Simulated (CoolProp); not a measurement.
Acetone at 298.15 K and 0.0113 MPa is throttled through a valve to 0.00262 MPa with no heat exchange. Each further row changes one setting.

Computed with CoolProp (reference Helmholtz-energy equation of state, Lemmon 2006). It is a short technical equation, of lower accuracy than the large ones.

| case | temperature change (K) | final density (kg/m³) |
|---|---|---|
| as stated | … | … |
| outlet pressure 0.000786 MPa | -1.5 | … |
| outlet pressure 0.00341 MPa | -1.1 | 0.0804 |

Some entries are withheld; supply them.


- as stated, temperature change (K): -1.2
- as stated, final density (kg/m³): 0.0618
- outlet pressure 0.000786 MPa, final density (kg/m³): 0.0185
